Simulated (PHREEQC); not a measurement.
Predominance of Zn at 40 °C: total Zn 6e-07 mol/kgw, in an inert sodium salt; pH is set by adding NaOH or an inert acid, and the ionic strength runs from 0.0010 to 0.94 mol/kgw over the map. No CO2 enters from the air. The second axis is log10 of total P in mol/kgw; Zn is present as Zn, under 0.21 atm of O2. The run lets Zincite(c), Zn3(PO4)2:4w precipitate or redissolve, and no other solid.  Each point names the form that holds most of the Zn.

Computed with PHREEQC (ion-association model, wateq4f.dat).

```
log total P | pH from 4 to 13 in steps of 0.56
  -1.2 | a  a  a  a  a  a  a  a  a  b  e  e  b  b  c  d  d
 -1.53 | a  a  a  a  a  a  a  a  a  b  b  b  b  b  c  d  d
 -1.87 | a  a  a  a  a  a  a  a  a  b  b  b  b  b  c  d  d
  -2.2 | a  a  a  a  a  a  a  a  a  b  b  b  b  b  c  d  d
 -2.53 | a  a  a  a  a  a  a  a  a  b  b  b  b  b  c  c  d
 -2.87 | a  a  a  a  a  a  a  a  a  b  b  b  b  b  c  c  d
  -3.2 | a  a  a  a  a  a  a  a  a  b  b  b  b  b  c  c  d
 -3.53 | a  a  a  a  a  a  a  a  b  b  b  b  b  b  c  c  d
 -3.87 | a  a  a  a  a  a  a  a  b  b  b  b  b  b  c  c  d
  -4.2 | a  a  a  a  a  a  a  a  b  b  b  b  b  b  c  c  d
 -4.53 | a  a  a  a  a  a  a  a  b  b  b  b  b  b  c  c  d
 -4.87 | a  a  a  a  a  a  a  a  b  b  b  b  b  b  c  c  d
  -5.2 | a  a  a  a  a  a  a  a  b  b  b  b  b  b  c  c  d
```

Key: a = Zn+2, b = Zn(OH)2 (aq), c = Zn(OH)3-, d = Zn(OH)4-2, e = Zincite(c) (solid).

Phases and species missing from the database can't appear, and slow reactions may keep a real system off this map. H3PO4, which wateq4f.dat lacks, is added to it with the constant of phreeqc.dat. Constants without temperature data keep their 25 °C values here. The database has no phosphate complexes of Zn.
